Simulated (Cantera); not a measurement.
Source: NASA polynomial tables (part measured, part estimated), evaluated in Cantera. Values are per mole of reaction as written; species without (g) are pure solids or liquids, kept so even where they would boil at 1 bar.

2 H₂(g) + FeCl₂(g) + C₂H₂(g) ⇌ Fe + 2 CH₃Cl(g)

```tsv
T (K)	ΔH° (kJ)	ΔS° (J/K)	ΔG° (kJ)	log10 K	condensed phases
300	-251.2	-266.0	-171.4	29.85	Fe(α)
473	[?]	[?]	[?]	[?]	Fe(α)
623	-263.3	-294.7	-79.7	6.68	Fe(α)
773	[?]	[?]	[?]	[?]	Fe(α)
923	-265.3	-297.7	9.5	-0.54	Fe(α)
1073	[?]	[?]	[?]	[?]	Fe(α)
1223	-259.1	-291.9	97.9	-4.18	Fe(γ)
1373	-257.9	-291.0	141.6	-5.39	Fe(γ)
1523	-256.2	-289.8	185.1	-6.35	Fe(γ)
```

What belongs in the gaps?


- 473, ΔH° (kJ): -259.0
- 473, ΔS° (J/K): -286.7
- 473, ΔG° (kJ): -123.4
- 473, log10 K: 13.63
- 773, ΔH° (kJ): -265.4
- 773, ΔS° (J/K): -297.7
- 773, ΔG° (kJ): -35.2
- 773, log10 K: 2.38
- 1073, ΔH° (kJ): -261.6
- 1073, ΔS° (J/K): -294.0
- 1073, ΔG° (kJ): 53.9
- 1073, log10 K: -2.63
